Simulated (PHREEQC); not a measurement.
NH3 is added in steps, without added water, to 1 kg of water holding 0.0092 mol/kgw HF, 0.002 mol/kgw CsF and 0.06 mol/kgw H2SiF6, at 72 °C. Oxygen is held at 0.21 atm. CO2 from the air is kept out. Solids allowed: SiO2(a). Others were left out.

Base run: PHREEQC, ion-association model, wateq4f.dat. Each further column changes one thing. The table gives pH.

```
NH3 added (mol)  base  temperature from 72 to 45 °C  temperature from 72 to 80 °C  temperature from 72 to 70 °C  no solid may form
---------------  ----  ----------------------------  ----------------------------  ----------------------------  -----------------
0                1.06                             ?                          1.07                          1.06               1.06
0.1719           5.08                             ?                          5.04                          5.10               5.19
0.3781           6.63                          7.20                          6.51                          6.66               6.77
0.55             7.85                          8.50                          7.67                          7.89               7.83
0.7219           8.14                             ?                          7.96                          8.18               8.12
0.9281           8.34                             ?                          8.16                          8.38               8.32
1.1              8.45                             ?                          8.28                          8.50               8.43
```

Task: Complete the blanks.

Result: 
- 0, temperature from 72 to 45 °C: 1.04
- 0.1719, temperature from 72 to 45 °C: 5.26
- 0.7219, temperature from 72 to 45 °C: 8.79
- 0.9281, temperature from 72 to 45 °C: 8.99
- 1.1, temperature from 72 to 45 °C: 9.11

Away from 25 °C the constants follow the database's enthalpies or fits; those with neither stay at their 25 °C values. SiF6-2 is the database's only silicon fluoride. In at least one series the solution becomes supersaturated in solids that the run did not let form, among them SiO2(a).
